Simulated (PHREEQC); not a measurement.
Synthetic water in mg/L, 15 °C, pH 1.83, pe 9.9:

```csv
constituent,mg/L
Na,462
K,234
Ca,399
Mg,30.9
Cl,344
S(6) as SO4,3290
Ba,2.75
Mn(2),42.1
O(0) (dissolved oxygen),8.32
```

Valence states are taken as typed.

Computed with PHREEQC (ion-association model, phreeqc.dat).

Precipitation was switched off in this run.

Question: Estimate the ionic strength.

Answer: ionic strength 0.0850 mol/kgw.

Question: In which forms is Na present?

Answer: Na+ 97 %, NaSO4- 3.3 % of the Na.

Saturation is exceeded, for instance for Barite; the values hold only as long as no solid forms.
